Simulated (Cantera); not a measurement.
**Reactions in the system H-N-O-Zr**

Cantera with NASA thermochemical tables; ideal gases at 1 bar, condensed phases pure. Values are per mole of reaction as written; species without (g) are pure solids or liquids, kept so even where they would boil at 1 bar.

2 NH₃(g) + 5 ZrO₂(g) = 6 OH(g) + 2 NO₂(g) + 5 Zr

| T (K) | ΔH° (kJ) | ΔS° (J/K) | ΔG° (kJ) | log10 K | condensed phases |
|---|---|---|---|---|---|
| 300 | 1827.4 | 23.3 | 1820.4 | -316.96 | Zr(α) |
| 1998 | 1931.9 | 140.6 | 1651.0 | -43.16 | Zr(β) |
| 2098 | 1938.6 | 143.8 | 1636.8 | -40.75 | Zr(β) |
| 2198 | 2052.5 | 197.4 | 1618.6 | -38.47 | Zr(l) |
| 2298 | 2062.7 | 201.9 | 1598.7 | -36.34 | Zr(l) |
| 2398 | 2072.9 | 206.3 | 1578.3 | -34.38 | Zr(l) |
| 2498 | 2083.2 | 210.5 | 1557.4 | -32.57 | Zr(l) |
| 2598 | 2093.5 | 214.5 | 1536.2 | -30.89 | Zr(l) |
| 2698 | 2103.9 | 218.5 | 1514.5 | -29.32 | Zr(l) |
| 2798 | 2114.4 | 222.3 | 1492.5 | -27.86 | Zr(l) |
| 2898 | 2124.9 | 226.0 | 1470.1 | -26.50 | Zr(l) |
